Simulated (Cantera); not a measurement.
# Thermodynamics of titanium nitride, carbide and oxide coatings, feed Ti(NMe2)4 + NH3 + H2

Feed: 1 mol Ti(NMe2)4, 2.3 mol NH3, 8.9 mol H2, equilibrated at 6.53 Torr.

Cantera equilibrium calculation (NASA polynomials, part measured and part estimated; ideal gas, pure solids and liquids). Candidate condensed phases: C, C6H6, C7H8, C8H18, Ti, TiC, TiN; 93 gas species. The feed counts by its element totals alone. Mutual solubility and eutectic melting of coexisting phases are not modelled. TiN, TiC: taken at fixed stoichiometry. Condensed phases not in the tables: solid solutions among these carbides, nitrides and lower oxides. Rates play no part.

```json
[
 {"T (K)": "1075", "x H2": "0.901", "x N2": "0.0982", "x H": "1.49e-7", "x HCN": "4.72e-6", "n C(graphite)": "7.99", "n TiN(s)": "1.00", "n TiC(s)": "0"},
 {"T (K)": "1150", "x H2": "0.902", "x N2": "0.0982", "x H": "7.60e-7", "x HCN": "1.24e-5", "n C(graphite)": "8.00", "n TiN(s)": "1.00", "n TiC(s)": "0"},
 {"T (K)": "1225", "x H2": "0.902", "x N2": "0.0981", "x H": "3.17e-6", "x HCN": "2.91e-5", "n C(graphite)": "8.00", "n TiN(s)": "1.00", "n TiC(s)": "0"},
 {"T (K)": "1300", "x H2": "0.902", "x N2": "0.0981", "x H": "1.13e-5", "x HCN": "6.16e-5", "n C(graphite)": "8.00", "n TiN(s)": "1.00", "n TiC(s)": "0"},
 {"T (K)": "1375", "x H2": "0.894", "x N2": "0.106", "x H": "3.47e-5", "x HCN": "0.000124", "n C(graphite)": "7.50", "n TiN(s)": "0.508", "n TiC(s)": "0.492"},
 {"T (K)": "1450", "x H2": "0.885", "x N2": "0.114", "x H": "9.54e-5", "x HCN": "0.000234", "n C(graphite)": "6.99", "n TiN(s)": "0", "n TiC(s)": "1.00"},
 {"T (K)": "1525", "x H2": "0.885", "x N2": "0.114", "x H": "0.000239", "x HCN": "0.000400", "n C(graphite)": "6.99", "n TiN(s)": "0", "n TiC(s)": "1.00"},
 {"T (K)": "1600", "x H2": "0.885", "x N2": "0.114", "x H": "0.000548", "x HCN": "0.000650", "n C(graphite)": "6.98", "n TiN(s)": "0", "n TiC(s)": "1.00"},
 {"T (K)": "1675", "x H2": "0.884", "x N2": "0.114", "x H": "0.00117", "x HCN": "0.00101", "n C(graphite)": "6.97", "n TiN(s)": "0", "n TiC(s)": "1.00"},
 {"T (K)": "1750", "x H2": "0.882", "x N2": "0.114", "x H": "0.00234", "x HCN": "0.00151", "n C(graphite)": "6.95", "n TiN(s)": "0", "n TiC(s)": "1.00"},
 {"T (K)": "1825", "x H2": "0.880", "x N2": "0.113", "x H": "0.00443", "x HCN": "0.00218", "n C(graphite)": "6.93", "n TiN(s)": "0", "n TiC(s)": "1.00"},
 {"T (K)": "1900", "x H2": "0.876", "x N2": "0.112", "x H": "0.00796", "x HCN": "0.00306", "n C(graphite)": "6.89", "n TiN(s)": "0", "n TiC(s)": "1.00"}
]
```
x: gas mole fraction; n: condensed amount in mol.

From 1075 K to 1300 K the condensed part is C(graphite) + TiN(s). At 1375 K the condensed part is C(graphite) + TiC(s) + TiN(s). From 1450 K to 1900 K the condensed part is C(graphite) + TiC(s).
